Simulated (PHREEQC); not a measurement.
Consider water at 56 °C with 0.0011 mol/kgw KH2PO4, 0.0024 mol/kgw HCl and 1.4e-06 mol/kgw H4SiO4. Closed to the air; pH follows from the charge balance.

Equilibrium calculation in PHREEQC: ion-association model, phreeqc.dat.

### Question
Give the saturation index SI = log(IAP/K) of Chalcedony (SiO2), Quartz (SiO2), SiO2(a) (SiO2), before anything precipitates. Which could form?

### Answer
Chalcedony -2.63; Quartz -2.29; SiO2(a) -3.37. All of them are undersaturated. (pH 2.71.)

Constants without temperature data keep their 25 °C values here.

A positive SI says that a solid can form, not how fast.
